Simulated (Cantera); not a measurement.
A perfectly stirred reactor is fed with C2H6 : O2 : N2 = 1 : 2.06 : 7.74 (molar parts), equivalence ratio 1.7, at 0.260 bar; it is adiabatic with a 500 K inlet, and is followed from long to short residence time, starting on the burning branch (τ in s: 0.065, 0.025, 0.0097, 0.0037, 0.0014, 0.00056, 0.00022, 8.3e-05, 3.2e-05).

Detailed kinetics in Cantera: GRI-Mech 3.0 (53 species, 325 reactions).

Q: What does this change do: pressure from 0.260 bar to 1.00 bar?

A: 
```json
[
 {"quantity": "blow-out, bracketed by the residence times tried", "before": "burning at 1.40 ms, out at 0.560 ms", "after": "burning at 0.560 ms, out at 0.220 ms"},
 {"quantity": "x(C2H6) at τ = 65.0 ms", "before": "5.01e-6", "after": "3.92e-6"},
 {"quantity": "x(O2) at τ = 65.0 ms", "before": "0.000229", "after": "0.000239"},
 {"quantity": "x(O) at τ = 65.0 ms", "before": "1.15e-5", "after": "1.05e-6"},
 {"quantity": "x(HCN) at τ = 65.0 ms", "before": "0.000188", "after": "0.000127"},
 {"quantity": "x(C2H4) at τ = 65.0 ms", "before": "8.84e-6", "after": "1.67e-5"},
 {"quantity": "x(C2H6) at τ = 1.40 ms", "before": "0.000264", "after": "0.000119"},
 {"quantity": "x(O2) at τ = 1.40 ms", "before": "0.00769", "after": "0.00400"},
 {"quantity": "x(O) at τ = 1.40 ms", "before": "7.74e-5", "after": "2.06e-5"},
 {"quantity": "x(HCN) at τ = 1.40 ms", "before": "0.000172", "after": "0.000190"},
 {"quantity": "x(C2H4) at τ = 1.40 ms", "before": "0.000536", "after": "0.000338"}
]
```
